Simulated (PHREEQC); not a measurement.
Synthetic water in mg/kgw, 20 °C, pH 6.87, pe 11.5: Na 62.4; K 1.5; Ca 52.6; Mg 26.3; Cl 188; S(6) as SO4 82.2; Alkalinity as HCO3 38.4; Ba 2.75; Cu(2) 4.93.

Valence states are taken as typed.

Equilibrium calculation in PHREEQC: ion-association model, wateq4f.dat.

The ionic strength is 0.0103 mol/kgw and the charge-balance error is 0.6 %.

```json
[
 {"species": "Cl-", "molality": "0.00530", "activity": "0.00477", "log γ": "-0.046"},
 {"species": "Na+", "molality": "0.00271", "activity": "0.00244", "log γ": "-0.045"},
 {"species": "Ca+2", "molality": "0.00123", "activity": "0.000826", "log γ": "-0.174"},
 {"species": "Mg+2", "molality": "0.00101", "activity": "0.000682", "log γ": "-0.171"},
 {"species": "SO4-2", "molality": "0.000705", "activity": "0.000470", "log γ": "-0.176"},
 {"species": "HCO3-", "molality": "0.000534", "activity": "0.000483", "log γ": "-0.044"},
 {"species": "CO2", "molality": "0.000157", "activity": "0.000157", "log γ": "0.001"},
 {"species": "CaSO4", "molality": "7.37e-5", "activity": "7.38e-5", "log γ": "0.001"},
 {"species": "MgSO4", "molality": "6.57e-5", "activity": "6.59e-5", "log γ": "0.001"},
 {"species": "K+", "molality": "3.83e-5", "activity": "3.44e-5", "log γ": "-0.046"}
]
```

No solid was allowed to form. Examples of supersaturated solids here: Barite, Malachite. Others may be too. The database's constant for dissolved Cu(OH)2 is higher than later reviews accept.
